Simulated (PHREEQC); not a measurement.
PHREEQC input (ion-association model, wateq4f.dat):

```
SOLUTION_SPECIES
  PO4-3 + 3H+ = H3PO4  # constants of phreeqc.dat
    -log_k 21.721
    -delta_h -10.1 kJ
SOLUTION 1
  temp 20
  units mol/kgw
  pH 7 charge
  P 0.088
  K 0.088
  F 0.00013
  S(6) 0.024
  Zn 0.024
END
```

Output:

```
Initial solution 1.

-----------------------------Solution composition------------------------------

	Elements           Molality       Moles

	F                 1.300e-04   1.300e-04
	K                 8.800e-02   8.800e-02
	P                 8.800e-02   8.800e-02
	S(6)              2.400e-02   2.400e-02
	Zn                2.400e-02   2.400e-02

----------------------------Description of solution----------------------------

                                       pH  =   4.387      Charge balance
                                       pe  =   4.000
                        Activity of water  =   0.996
                 Ionic strength (mol/kgw)  =   1.522e-01
                       Mass of water (kg)  =   1.000e+00
                 Total alkalinity (eq/kg)  =  -1.300e-04
                       Temperature (°C)  =  20.00
                  Electrical balance (eq)  =  -1.082e-15
 Percent error, 100*(Cat-|An|)/(Cat+|An|)  =  -0.00
                               Iterations  =  10
                                  Total H  = 1.111886e+02
                                  Total O  = 5.595422e+01

----------------------------Distribution of species----------------------------

                                               Log       Log       Log    mole V
   Species          Molality    Activity  Molality  Activity     Gamma  cm³/mol

   H+              5.067e-05   4.102e-05    -4.295    -4.387    -0.092      0.00
   OH-             2.257e-10   1.649e-10    -9.646    -9.783    -0.136     (0)
   H2O             5.551e+01   9.964e-01     1.744    -0.002     0.000     18.05
F             1.300e-04
   F-              1.163e-04   8.497e-05    -3.934    -4.071    -0.136     (0)
   ZnF+            9.087e-06   6.912e-06    -5.042    -5.160    -0.119     (0)
   HF              4.617e-06   4.781e-06    -5.336    -5.320     0.015     (0)
   HF2-            2.046e-09   1.495e-09    -8.689    -8.825    -0.136     (0)
   H2F2            6.874e-11   7.119e-11   -10.163   -10.148     0.015     (0)
H(0)          2.420e-20
   H2              1.210e-20   1.253e-20   -19.917   -19.902     0.015     (0)
K             8.800e-02
   K+              8.557e-02   6.285e-02    -1.068    -1.202    -0.134     (0)
   KSO4-           2.412e-03   1.843e-03    -2.618    -2.734    -0.117     (0)
   KHPO4-          1.574e-05   1.203e-05    -4.803    -4.920    -0.117     (0)
O(0)          0.000e+00
   O2              0.000e+00   0.000e+00   -54.235   -54.220     0.015     (0)
P             8.800e-02
   H2PO4-          8.732e-02   6.674e-02    -1.059    -1.176    -0.117     (0)
   H3PO4           3.663e-04   3.794e-04    -3.436    -3.421     0.015     (0)
   HPO4-2          2.975e-04   9.818e-05    -3.527    -4.008    -0.481     (0)
   KHPO4-          1.574e-05   1.203e-05    -4.803    -4.920    -0.117     (0)
   PO4-3           1.181e-11   9.748e-13   -10.928   -12.011    -1.083     (0)
S(6)          2.400e-02
   SO4-2           1.402e-02   4.561e-03    -1.853    -2.341    -0.488     (0)
   ZnSO4           6.095e-03   6.313e-03    -2.215    -2.200     0.015     (0)
   KSO4-           2.412e-03   1.843e-03    -2.618    -2.734    -0.117     (0)
   Zn(SO4)2-2      7.272e-04   2.434e-04    -3.138    -3.614    -0.475     (0)
   HSO4-           2.181e-05   1.635e-05    -4.661    -4.787    -0.125     (0)
Zn            2.400e-02
   Zn+2            1.717e-02   6.139e-03    -1.765    -2.212    -0.447     (0)
   ZnSO4           6.095e-03   6.313e-03    -2.215    -2.200     0.015     (0)
   Zn(SO4)2-2      7.272e-04   2.434e-04    -3.138    -3.614    -0.475     (0)
   ZnF+            9.087e-06   6.912e-06    -5.042    -5.160    -0.119     (0)
   ZnOH+           1.462e-07   1.112e-07    -6.835    -6.954    -0.119     (0)
   Zn(OH)2         4.403e-11   4.560e-11   -10.356   -10.341     0.015     (0)
   Zn(OH)3-        4.605e-18   3.503e-18   -17.337   -17.456    -0.119     (0)
   Zn(OH)4-2       4.029e-26   1.348e-26   -25.395   -25.870    -0.475     (0)

------------------------------Saturation indices-------------------------------

  Phase               SI** log IAP   log K(293 K,   1 atm)

  Bianchite        -2.80     -4.56   -1.76  ZnSO4:6H2O
  Goslarite        -2.56     -4.56   -2.00  ZnSO4:7H2O
  H2(g)           -16.77    -19.90   -3.13  H2
  H2O(g)           -1.64     -0.00    1.64  H2O
  O2(g)           -51.37    -54.22   -2.85  O2
  Zincite(c)       -4.85      6.56   11.41  ZnO
  Zincosite        -7.80     -4.55    3.25  ZnSO4
  Zn(OH)2-a        -5.89      6.56   12.45  Zn(OH)2
  Zn(OH)2-b        -5.19      6.56   11.75  Zn(OH)2
  Zn(OH)2-c        -5.64      6.56   12.20  Zn(OH)2
  Zn(OH)2-e        -4.94      6.56   11.50  Zn(OH)2
  Zn(OH)2-g        -5.15      6.56   11.71  Zn(OH)2
  Zn2(OH)2SO4      -5.49      2.01    7.50  Zn2(OH)2SO4
  Zn3(PO4)2:4w      1.38    -30.66  -32.04  Zn3(PO4)2:4H2O
  Zn3O(SO4)2      -22.34     -2.55   19.80  ZnO:2ZnSO4
  Zn4(OH)6SO4     -13.28     15.12   28.40  Zn4(OH)6SO4
  ZnF2             -9.00    -10.35   -1.36  ZnF2
  ZnMetal         -36.43    -10.21   26.22  Zn
  ZnO(a)           -4.75      6.56   11.31  ZnO
  ZnSO4:H2O        -4.12     -4.55   -0.44  ZnSO4:H2O

**For a gas, SI = log10(fugacity). Fugacity = pressure * phi / 1 atm.
  For ideal gases, phi = 1.
```

No solid was allowed to form. Saturation is exceeded, for instance for Zn3(PO4)2:4w; the values hold only as long as no solid forms. Complexes and solids missing from the database can't appear. H3PO4, which wateq4f.dat lacks, is added to it with the constant of phreeqc.dat. The database has no phosphate complexes of Zn. Rows of some solids may be left out of the saturation table. The pe isn't typed and stays at its default of 4, so the indices of metals, sulfur and redox gases mean little.
